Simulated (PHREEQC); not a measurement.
PHREEQC input (ion-association model, wateq4f.dat):

```
SOLUTION 1
  temp 25
  units mol/kgw
  pH 7 charge
  C(4) 0.018013
  Na 0.018176
  Cl 0.00015
END
```

Output:

```
Initial solution 1.

-----------------------------Solution composition------------------------------

	Elements           Molality       Moles

	C(4)              1.801e-02   1.801e-02
	Cl                1.500e-04   1.500e-04
	Na                1.818e-02   1.818e-02

----------------------------Description of solution----------------------------

                                       pH  =   8.200      Charge balance
                                       pe  =   4.000
                        Activity of water  =   0.999
                 Ionic strength (mol/kgw)  =   1.819e-02
                       Mass of water (kg)  =   1.000e+00
                 Total alkalinity (eq/kg)  =   1.803e-02
                       Total CO2 (mol/kg)  =   1.801e-02
                       Temperature (°C)  =  25.00
                  Electrical balance (eq)  =  -1.664e-16
 Percent error, 100*(Cat-|An|)/(Cat+|An|)  =  -0.00
                               Iterations  =   7
                                  Total H  = 1.110300e+02
                                  Total O  = 5.556004e+01

----------------------------Distribution of species----------------------------

                                               Log       Log       Log    mole V
   Species          Molality    Activity  Molality  Activity     Gamma  cm³/mol

   OH-             1.818e-06   1.585e-06    -5.740    -5.800    -0.060     (0)
   H+              7.069e-09   6.312e-09    -8.151    -8.200    -0.049      0.00
   H2O             5.551e+01   9.994e-01     1.744    -0.000     0.000     18.07
C(4)          1.801e-02
   HCO3-           1.743e-02   1.534e-02    -1.759    -1.814    -0.056     (0)
   CO2             2.169e-04   2.178e-04    -3.664    -3.662     0.002     (0)
   CO3-2           1.900e-04   1.140e-04    -3.721    -3.943    -0.222     (0)
   NaHCO3          1.356e-04   1.362e-04    -3.868    -3.866     0.002     (0)
   NaCO3-          3.807e-05   3.350e-05    -4.419    -4.475    -0.056     (0)
Cl            1.500e-04
   Cl-             1.500e-04   1.309e-04    -3.824    -3.883    -0.059     (0)
H(0)          5.617e-28
   H2              2.809e-28   2.821e-28   -27.551   -27.550     0.002     (0)
Na            1.818e-02
   Na+             1.800e-02   1.579e-02    -1.745    -1.802    -0.057     (0)
   NaHCO3          1.356e-04   1.362e-04    -3.868    -3.866     0.002     (0)
   NaCO3-          3.807e-05   3.350e-05    -4.419    -4.475    -0.056     (0)
O(0)          1.042e-37
   O2              5.212e-38   5.234e-38   -37.283   -37.281     0.002     (0)

------------------------------Saturation indices-------------------------------

  Phase               SI** log IAP   log K(298 K,   1 atm)

  CO2(g)           -2.19     -3.66   -1.47  CO2
  H2(g)           -24.40    -27.55   -3.15  H2
  H2O(g)           -1.51     -0.00    1.51  H2O
  Halite           -7.27     -5.68    1.58  NaCl
  Nahcolite        -3.07     -3.62   -0.55  NaHCO3
  Natron           -6.24     -7.55   -1.31  Na2CO3:10H2O
  O2(g)           -34.39    -37.28   -2.89  O2
  Thermonatrite    -7.67     -7.55    0.12  Na2CO3:H2O
  Trona           -10.37    -11.16   -0.80  NaHCO3:Na2CO3:2H2O

**For a gas, SI = log10(fugacity). Fugacity = pressure * phi / 1 atm.
  For ideal gases, phi = 1.
```

No solid was allowed to form. Rows of some solids may be left out of the saturation table. The pe isn't typed and stays at its default of 4, so the indices of metals, sulfur and redox gases mean little.
